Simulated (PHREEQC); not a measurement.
Model water analysis in mmol/kgw, 15 °C, pH 6.7:

| constituent | mmol/kgw |
|---|---|
| Na | 162 |
| K | 23.5 |
| Ca | 0.24 |
| Mg | 4.54 |
| Cl | 195 |
| S(6) | 3.18 |
| Alkalinity (meq/kgw) | 0.00528 |
| Li | 0.0228 |
| Br | 0.0462 |
| Ba | 0.02 |

Cl is adjusted to close the charge balance.
Valence states are taken as typed.

The numbers come from PHREEQC with the Pitzer model, pitzer.dat.

Each row changes one thing in this solution. This is a speciation only: nothing precipitates in the calculation.

| case | HCO3- (mol/kgw) | CO2 (mol/kgw) | HSO4- (mol/kgw) | MgOH+ (mol/kgw) | CO3-2 (mol/kgw) | MgCO3 (mol/kgw) | SI of Barite (BaSO4) | SI of Gypsum (CaSO4:2H2O) |
|---|---|---|---|---|---|---|---|---|
| as made | 5.50e-6 | 2.21e-6 | 1.34e-8 | 4.79e-9 | 3.47e-9 | 8.54e-10 | +1.51 | -2.72 |
| Alkalinity from 0.00528 to 0.00264 mmol/kgw | 2.86e-6 | ? | 1.34e-8 | 4.79e-9 | 1.81e-9 | 4.45e-10 | +1.51 | -2.72 |
| pH from 6.7 to 6.2 at the same alkalinity | 6.10e-6 | ? | ? | 1.51e-9 | 1.22e-9 | 3.00e-10 | +1.51 | -2.72 |

### Question
Complete the blanks.

### Answer

- Alkalinity from 0.00528 to 0.00264 mmol/kgw, CO2 (mol/kgw): 1.15e-6
- pH from 6.7 to 6.2 at the same alkalinity, CO2 (mol/kgw): 7.76e-6
- pH from 6.7 to 6.2 at the same alkalinity, HSO4- (mol/kgw): 4.24e-8

Some of these states are supersaturated (in Barite, for instance).
